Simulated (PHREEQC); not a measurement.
Part of a PHREEQC output (ion-association model, wateq4f.dat) (species under 1e-09 mol/kgw left out):

```
Initial solution 1.

-----------------------------Solution composition------------------------------

	Elements           Molality       Moles

	F                 5.100e-02   5.100e-02
	Na                3.200e-02   3.200e-02
	P                 2.800e-04   2.800e-04

----------------------------Description of solution----------------------------

                                       pH  =   3.379      Charge balance
                                       pe  =   4.000
                        Activity of water  =   0.999
                 Ionic strength (mol/kgw)  =   3.209e-02
                       Mass of water (kg)  =   1.000e+00
                 Total alkalinity (eq/kg)  =  -1.928e-02
                       Temperature (°C)  =  25.00
                  Electrical balance (eq)  =   1.370e-15
 Percent error, 100*(Cat-|An|)/(Cat+|An|)  =   0.00
                               Iterations  =   9
                                  Total H  = 1.110323e+02
                                  Total O  = 5.550734e+01

----------------------------Distribution of species----------------------------

                                               Log       Log       Log    mole V
   Species          Molality    Activity  Molality  Activity     Gamma  cm³/mol

   H+              4.794e-04   4.178e-04    -3.319    -3.379    -0.060      0.00
   H2O             5.551e+01   9.986e-01     1.744    -0.001     0.000     18.07
F             5.100e-02
   F-              3.001e-02   2.520e-02    -1.523    -1.599    -0.076     (0)
   HF              1.568e-02   1.579e-02    -1.805    -1.802     0.003     (0)
   HF2-            1.819e-03   1.527e-03    -2.740    -2.816    -0.076     (0)
   H2F2            6.453e-04   6.501e-04    -3.190    -3.187     0.003     (0)
   NaF             3.860e-04   3.889e-04    -3.413    -3.410     0.003     (0)
Na            3.200e-02
   Na+             3.161e-02   2.681e-02    -1.500    -1.572    -0.072     (0)
   NaF             3.860e-04   3.889e-04    -3.413    -3.410     0.003     (0)
   NaHPO4-         2.067e-09   1.762e-09    -8.685    -8.754    -0.069     (0)
P             2.800e-04
   H2PO4-          2.661e-04   2.268e-04    -3.575    -3.644    -0.069     (0)
   H3PO4           1.385e-05   1.395e-05    -4.859    -4.855     0.003     (0)
   HPO4-2          6.458e-08   3.370e-08    -7.190    -7.472    -0.282     (0)
   NaHPO4-         2.067e-09   1.762e-09    -8.685    -8.754    -0.069     (0)

------------------------------Saturation indices-------------------------------

  Phase               SI** log IAP   log K(298 K,   1 atm)

  H2(g)           -14.76    -17.91   -3.15  H2
  H2O(g)           -1.51     -0.00    1.51  H2O
  O2(g)           -53.67    -56.57   -2.89  O2

**For a gas, SI = log10(fugacity). Fugacity = pressure * phi / 1 atm.
  For ideal gases, phi = 1.
```

### Question
What share of the Na does its main species hold, and what mean charge does dissolved Na carry?

### Answer
Na+ holds 99 % of the Na; over all its species the charge per Na is 0.99.

Precipitation was switched off in this run. Complexes and solids missing from the database can't appear. H3PO4, which wateq4f.dat lacks, is added to it with the constant of phreeqc.dat. Rows of some solids may be left out of the saturation table. The pe isn't typed and stays at its default of 4, so the indices of metals, sulfur and redox gases mean little.
